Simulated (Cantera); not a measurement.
Input (Python, Cantera) and output of one run.

```python
import numpy as np
import cantera as ct

gas_names = """
    C CF CF2 CF3 CF4 CH CHF3 CH2 CH2F2 CH3 CH3F CH4 C2 C2F2 C2F4 C2H C2HF C2H2,acetylene C2H2,vinylidene
    C2H3,vinyl C2H4 C2H5 C2H6 C3 C3H3,propargyl C3H4,allene C3H4,propyne C3H4,cyclo- C3H5,allyl
    C3H6,propylene C3H6,cyclo- C3H7,n-propyl C3H7,i-propyl C3H8 C4 C4H2 C4H4,1,3-cyclo- C4H6,butadiene
    C4H6,2-butyne C4H6,cyclo- C4H8,1-butene C4H8,cis2-buten C4H8,tr2-butene C4H8,isobutene C4H8,cyclo-
    C4H9,n-butyl C4H9,i-butyl C4H9,s-butyl C4H9,t-butyl C4H10,isobutane C4H10,n-butane C5 C5H6,1,3cyclo-
    C5H8,cyclo- C5H10,1-pentene C5H10,cyclo- C5H11,pentyl C5H11,t-pentyl C5H12,n-pentane C5H12,i-pentane
    CH3C(CH3)2CH3 C6H2 C6H5,phenyl C6H6 C6H10,cyclo- C6H12,1-hexene C6H12,cyclo- C6H13,n-hexyl
    C7H7,benzyl C7H8 C7H14,1-heptene C7H15,n-heptyl C7H16,n-heptane C8H8,styrene C8H10,ethylbenz
    C8H16,1-octene C8H17,n-octyl C8H18,isooctane C8H18,n-octane C9H19,n-nonyl C10H8,naphthale
    C10H21,n-decyl C12H9,o-bipheny C12H10,bipheny F F2 H HF H2 H2F2 H3F3 H4F4 H5F5 H6F6 H7F7
""".split()
cond_names = """
    C(gr) C6H6(L) C7H8(L) C8H18(L),n-octa
""".split()


def load(file, names, dense=False):
    # The tables refer to 1 bar. Condensed volumes are neglected.
    table = {s.name: s for s in ct.Species.list_from_file(file)}
    out = []
    for n in names:
        d = dict(table[n].input_data)
        d["thermo"] = dict(d["thermo"], **{"reference-pressure": 1e5})
        if dense:
            d["equation-of-state"] = {"model": "constant-volume", "density": "1e6 g/cm^3"}
        out.append(ct.Species.from_dict(d))
    return out


gas = ct.Solution(thermo="ideal-gas", species=load("nasa_gas.yaml", gas_names))
cond = {s.name: ct.Solution(thermo="fixed-stoichiometry", species=[s], name=s.name)
        for s in load("nasa_condensed.yaml", cond_names, dense=True)}
atoms = {
    'CH2F2': {'C': 1, 'H': 2, 'F': 2},
    'F2': {'F': 2},
    'H2': {'H': 2},
}
top_T = {'C(gr)': 4500}  # K; cautious upper limits of use, not melting points


def equilibrate(T, P, feed):
    n = {}
    for name, mol in feed.items():
        for a, k in atoms[name].items():
            n[a] = n.get(a, 0.0) + k * mol
    gas.TPX = T, P, n
    mass = sum(n.values()) * gas.mean_molecular_weight
    gas.equilibrate("TP")
    valid = [c for c in cond.values() if c.min_temp <= T <= top_T.get(c.name, c.max_temp)]
    mix = ct.Mixture([(gas, mass / gas.mean_molecular_weight)] + [(c, 0.0) for c in valid])
    mix.T, mix.P = T, P
    mix.equilibrate("TP", solver="vcs", rtol=1e-11, max_steps=5000)
    return mix


results = []
feed = {'CH2F2': 1, 'F2': 0.035, 'H2': 16}  # mol
T = 3025  # K
P = 10000  # Pa
mix = equilibrate(T, P, feed)
results.append((T, P, feed, dict(zip(mix.species_names, mix.species_moles))))
print(gas.report(threshold=1e-05))
for i in range(1, mix.n_phases):
    print(f"{mix.phase(i).name:16s} {mix.phase_moles(i):12.5e} mol")
```

Output:

```
       temperature   3025 K
          pressure   10000 Pa
           density   0.0015199 kg/m^3
  mean mol. weight   3.8227 kg/kmol
   phase of matter   gas

                          1 kg             1 kmol
                     ---------------   ---------------
          enthalpy        3.7801e+07         1.445e+08  J
   internal energy        3.1222e+07        1.1935e+08  J
           entropy             58254        2.2268e+05  J/K
    Gibbs function       -1.3842e+08       -5.2912e+08  J
 heat capacity c_p            8299.6             31727  J/K
 heat capacity c_v            6124.6             23412  J/K

                      mass frac. Y      mole frac. X     chem. pot. / RT
                     ---------------   ---------------   ---------------
                 C          0.001425        0.00045353            -4.067
                CF        0.00031562        3.8907e-05           -33.709
                CH        0.00014944        4.3878e-05               -16
               CH2        0.00010589        2.8857e-05           -27.933
               CH3        6.4014e-05        1.6275e-05           -39.866
                C2         0.0013023        0.00020723            -8.134
               C2H           0.01489         0.0022741           -20.067
    C2H2,acetylene           0.11455          0.016818               -32
   C2H2,vinylidene        0.00038244        5.6146e-05               -32
                C3          0.013524         0.0014348           -12.201
              C4H2         0.0030694        0.00023438           -40.134
                C5        0.00022218        1.4142e-05           -20.335
                 F         0.0022462        0.00045196           -29.642
                 H           0.10083           0.38238           -11.933
                HF           0.48116          0.091937           -41.574
                H2           0.26559            0.5036           -23.866
     [  +79 minor]         0.0001682        1.3403e-05

C(gr)             0.00000e+00 mol
```

Cantera equilibrium calculation (NASA polynomials, part measured and part estimated; ideal gas, pure solids and liquids).
